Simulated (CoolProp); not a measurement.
The fluid at 481.89 K and 0.638 MPa flows at 0.27 m/s in a round tube of 6 mm bore and 0.25 µm roughness, fully developed (64/Re and Nu = 3.66 if laminar; Colebrook and Gnielinski if turbulent). The same conditions are run with several fluids, on thermodynamics alone (safety and materials aside).

The numbers come from the reference Helmholtz-energy equation of state of each fluid (n-dodecane: Lemmon 2004; n-decane: Lemmon 2006; n-nonane: Lemmon 2006; o-xylene: Zhou 2012) in CoolProp.

```json
[
 {"fluid": "n-dodecane", "Reynolds number": "4680", "Darcy friction factor": "0.0382", "pressure drop (Pa/m)": "___", "heat-transfer coefficient (W/(m² K))": "574", "mass flow (kg/h)": "___"},
 {"fluid": "n-decane", "Reynolds number": "5770", "Darcy friction factor": "0.0359", "pressure drop (Pa/m)": "125", "heat-transfer coefficient (W/(m² K))": "617", "mass flow (kg/h)": "15.7"},
 {"fluid": "n-nonane", "Reynolds number": "6520", "Darcy friction factor": "___", "pressure drop (Pa/m)": "116", "heat-transfer coefficient (W/(m² K))": "654", "mass flow (kg/h)": "15.2"},
 {"fluid": "o-xylene", "Reynolds number": "6910", "Darcy friction factor": "___", "pressure drop (Pa/m)": "146", "heat-transfer coefficient (W/(m² K))": "684", "mass flow (kg/h)": "19.3"}
]
```

Complete the blanks.


- n-dodecane, pressure drop (Pa/m): 140
- n-dodecane, mass flow (kg/h): 16.6
- n-nonane, Darcy friction factor: 0.0347
- o-xylene, Darcy friction factor: 0.0342

Transport values come from each fluid's own correlations.
